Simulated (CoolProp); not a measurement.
A single-stage vapour-compression cycle with the fluid: evaporating at 294.15 K (dew point), condensing at 326.15 K (bubble point), superheat 2 K, subcooling 2 K, compressor efficiency 0.65, no pressure losses. The same conditions are run with several fluids, on thermodynamics alone (safety and materials aside).

Model: reference Helmholtz-energy equation of state of each fluid (isopentane: Lemmon 2006; cyclopropane: Polt 1992; R125: Lemmon 2005; R236FA: Pan 2012; n-pentane: Thol 2019; R404A: Lemmon 2003), in CoolProp. The equations of Platzer and Polt are older, rougher fits. Blends and air are pseudo-pure fits.

| fluid | cooling COP | pressure ratio | discharge temperature (K) | refrigerating effect (kJ/kg) | volumetric capacity (kJ/m³) |
|---|---|---|---|---|---|
| isopentane | 5.29 | 2.82 | 330.1 | (withheld) | (withheld) |
| cyclopropane | 5.20 | 2.22 | 349.5 | 341 | 4290 |
| R125 | 3.98 | 2.19 | 335.8 | 71.8 | (withheld) |
| R236FA | 5.01 | 2.67 | 329.3 | 111 | 1780 |
| n-pentane | 5.33 | 2.97 | (withheld) | 302 | 535 |
| R404A | 4.23 | 2.22 | 338.4 | 98.4 | 5610 |

Question: What belongs in the gaps?

Answer: 
- isopentane, refrigerating effect (kJ/kg): 282
- isopentane, volumetric capacity (kJ/m³): 681
- R125, volumetric capacity (kJ/m³): 5670
- n-pentane, discharge temperature (K): 331.4
